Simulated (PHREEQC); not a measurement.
Predominance of Pb at 25 °C: total Pb 0.0006 mol/kgw, in an inert sodium salt; pH is set by adding NaOH or an inert acid, and the ionic strength runs from 0.013 to 0.33 mol/kgw over the map. No CO2 enters from the air. The second axis is log10 of total P in mol/kgw; Pb is present as Pb, under 0.21 atm of O2. Solids allowed: Litharge, Hxypyromorphite. Others were left out.  Each point names the form that holds most of the Pb.

Computed with PHREEQC (ion-association model, wateq4f.dat).

```
log total P | pH from 1 to 9 in steps of 0.67
  -1.2 | a  a  a  b  b  b  b  b  b  b  b  b  b
 -1.53 | a  a  a  b  b  b  b  b  b  b  b  b  b
 -1.87 | a  a  a  a  b  b  b  b  b  b  b  b  b
  -2.2 | a  a  a  a  b  b  b  b  b  b  b  b  b
 -2.53 | a  a  a  a  b  b  b  b  b  b  b  b  b
 -2.87 | a  a  a  a  b  b  b  b  b  b  b  b  b
  -3.2 | a  a  a  a  b  b  b  b  b  b  b  b  b
 -3.53 | a  a  a  a  a  b  b  b  b  b  b  b  b
 -3.87 | a  a  a  a  a  a  a  a  a  a  b  b  c
  -4.2 | a  a  a  a  a  a  a  a  a  a  a  c  c
 -4.53 | a  a  a  a  a  a  a  a  a  a  a  c  c
 -4.87 | a  a  a  a  a  a  a  a  a  a  a  c  c
  -5.2 | a  a  a  a  a  a  a  a  a  a  a  c  c
```

Key: a = Pb+2, b = Hxypyromorphite (solid), c = Pb3(OH)4+2.

Phases and species missing from the database can't appear, and slow reactions may keep a real system off this map. H3PO4, which wateq4f.dat lacks, is added to it with the constant of phreeqc.dat. The database has no phosphate complexes of Pb.
